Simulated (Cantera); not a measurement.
Source: NASA polynomial tables (part measured, part estimated), evaluated in Cantera. Values are per mole of reaction as written; species without (g) are pure solids or liquids, kept so even where they would boil at 1 bar. ZrN: taken at fixed stoichiometry.

Between 800 and 1700 K, where is each reaction favourable under standard conditions?
- ZrN → Zr + N(g)


- ZrN → Zr + N(g): ΔG° is 715 kJ at 800 K and 575 kJ at 1700 K; it stays positive (K < 1). ΔH° is 839 kJ and ΔS° 155 J/K at 1700 K.
